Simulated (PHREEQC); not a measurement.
PHREEQC input (ion-association model, wateq4f.dat):

```
SOLUTION_SPECIES
  PO4-3 + 3H+ = H3PO4  # constants of phreeqc.dat
    -log_k 21.721
    -delta_h -10.1 kJ
SOLUTION 1
  temp 25
  units mmol/kgw
  pH 7 charge
  C(4) 9.6
  K 9.732
  P 0.066
  S(6) 0.13
END
```

Output (species under 1e-12 mol/kgw left out):

```
Initial solution 1.

-----------------------------Solution composition------------------------------

	Elements           Molality       Moles

	C(4)              9.600e-03   9.600e-03
	K                 9.732e-03   9.732e-03
	P                 6.600e-05   6.600e-05
	S(6)              1.300e-04   1.300e-04

----------------------------Description of solution----------------------------

                                       pH  =   7.814      Charge balance
                                       pe  =   4.000
                        Activity of water  =   1.000
                 Ionic strength (mol/kgw)  =   9.943e-03
                       Mass of water (kg)  =   1.000e+00
                 Total alkalinity (eq/kg)  =   9.406e-03
                       Total CO2 (mol/kg)  =   9.600e-03
                       Temperature (°C)  =  25.00
                  Electrical balance (eq)  =  -1.421e-12
 Percent error, 100*(Cat-|An|)/(Cat+|An|)  =  -0.00
                               Iterations  =   6
                                  Total H  = 1.110218e+02
                                  Total O  = 5.553551e+01

----------------------------Distribution of species----------------------------

                                               Log       Log       Log    mole V
   Species          Molality    Activity  Molality  Activity     Gamma  cm³/mol

   OH-             7.249e-07   6.526e-07    -6.140    -6.185    -0.046     (0)
   H+              1.679e-08   1.533e-08    -7.775    -7.814    -0.039      0.00
   H2O             5.551e+01   9.997e-01     1.744    -0.000     0.000     18.07
C(4)          9.600e-03
   HCO3-           9.273e-03   8.395e-03    -2.033    -2.076    -0.043     (0)
   CO2             2.889e-04   2.895e-04    -3.539    -3.538     0.001     (0)
   CO3-2           3.822e-05   2.567e-05    -4.418    -4.591    -0.173     (0)
K             9.732e-03
   K+              9.726e-03   8.759e-03    -2.012    -2.058    -0.045     (0)
   KSO4-           5.647e-06   5.112e-06    -5.248    -5.291    -0.043     (0)
   KHPO4-          6.966e-07   6.306e-07    -6.157    -6.200    -0.043     (0)
P             6.600e-05
   HPO4-2          5.523e-05   3.693e-05    -4.258    -4.433    -0.175     (0)
   H2PO4-          1.007e-05   9.120e-06    -4.997    -5.040    -0.043     (0)
   KHPO4-          6.966e-07   6.306e-07    -6.157    -6.200    -0.043     (0)
   PO4-3           2.685e-09   1.086e-09    -8.571    -8.964    -0.393     (0)
   H3PO4           2.054e-11   2.059e-11   -10.687   -10.686     0.001     (0)
S(6)          1.300e-04
   SO4-2           1.244e-04   8.307e-05    -3.905    -4.081    -0.175     (0)
   KSO4-           5.647e-06   5.112e-06    -5.248    -5.291    -0.043     (0)
   HSO4-           1.372e-10   1.239e-10    -9.863    -9.907    -0.044     (0)

------------------------------Saturation indices-------------------------------

  Phase               SI** log IAP   log K(298 K,   1 atm)

  CO2(g)           -2.07     -3.54   -1.47  CO2
  H2(g)           -23.63    -26.78   -3.15  H2
  H2O(g)           -1.51     -0.00    1.51  H2O
  O2(g)           -35.93    -38.82   -2.89  O2

**For a gas, SI = log10(fugacity). Fugacity = pressure * phi / 1 atm.
  For ideal gases, phi = 1.
```

Precipitation was switched off in this run. H3PO4, which wateq4f.dat lacks, is added to it with the constant of phreeqc.dat. Rows of some solids may be left out of the saturation table. The pe isn't typed and stays at its default of 4, so the indices of metals, sulfur and redox gases mean little.
